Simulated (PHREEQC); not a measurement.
PHREEQC input (ion-association model, phreeqc.dat):

```
SOLUTION 1
  temp 25
  units mol/kgw
  pH 7 charge
  F 0.0586048
  N(-3) 0.0022048
  Si 0.0011
  P 0.00018
END
```

Output (species under 1e-08 mol/kgw left out):

```
Initial solution 1.

-----------------------------Solution composition------------------------------

	Elements           Molality       Moles

	F                 5.860e-02   5.860e-02
	N(-3)             2.205e-03   2.205e-03
	P                 1.800e-04   1.800e-04
	Si                1.100e-03   1.100e-03

----------------------------Description of solution----------------------------

                                       pH  =   2.222      Charge balance
                                       pe  =   4.000
    Specific Conductance (µS/cm,  25°C)  = 2575
                        Density (g/cm³)  =   0.99763
                               Volume (L)  =   1.00363
                        Activity of water  =   0.999
                 Ionic strength (mol/kgw)  =   9.865e-03
                       Mass of water (kg)  =   1.000e+00
                 Total alkalinity (eq/kg)  =  -5.658e-02
                       Temperature (°C)  =  25.00
                  Electrical balance (eq)  =  -5.638e-18
 Percent error, 100*(Cat-|An|)/(Cat+|An|)  =  -0.00
                               Iterations  =  12
                                  Total H  = 1.110738e+02
                                  Total O  = 5.550694e+01

----------------------------Distribution of species----------------------------

                                               Log       Log       Log    mole V
   Species          Molality    Activity  Molality  Activity     Gamma  cm³/mol

   H+              6.560e-03   5.995e-03    -2.183    -2.222    -0.039      0.00
   H2O             5.551e+01   9.990e-01     1.744    -0.000     0.000     18.07
F             5.860e-02
   HF              4.460e-02   4.470e-02    -1.351    -1.350     0.001     12.50
   F-              5.520e-03   4.972e-03    -2.258    -2.304    -0.045     -1.25
   SiF6-2          1.100e-03   7.365e-04    -2.959    -3.133    -0.174     42.83
   HF2-            9.448e-04   8.526e-04    -3.025    -3.069    -0.045     22.12
N(-3)         2.205e-03
   NH4+            2.205e-03   1.979e-03    -2.657    -2.703    -0.047     18.02
P             1.800e-04
   H2PO4-          1.001e-04   9.069e-05    -3.999    -4.042    -0.043     33.28
   H3PO4           7.986e-05   8.004e-05    -4.098    -4.097     0.001     47.41
Si            1.100e-03
   SiF6-2          1.100e-03   7.365e-04    -2.959    -3.133    -0.174     42.83

------------------------------Saturation indices-------------------------------

  Phase               SI** log IAP   log K(298 K,   1 atm)

  Chalcedony       -7.05    -10.60   -3.55  SiO2
  H2(g)           -12.49    -15.59   -3.10  H2
  H2O(g)           -1.50     -0.00    1.50  H2O
  NH3(g)          -11.52     -9.73    1.80  NH3
  O2(g)           -58.30    -61.19   -2.89  O2
  Quartz           -6.62    -10.60   -3.98  SiO2
  SiO2(a)          -7.89    -10.60   -2.71  SiO2

**For a gas, SI = log10(fugacity). Fugacity = pressure * phi / 1 atm.
  For ideal gases, phi = 1.
```

This is a speciation only: nothing precipitates in the calculation. SiF6-2 is the database's only silicon fluoride. Rows of some solids may be left out of the saturation table. The pe isn't typed and stays at its default of 4, so the indices of metals, sulfur and redox gases mean little. The printed conductance leaves out ions that have no diffusion coefficient in the database.
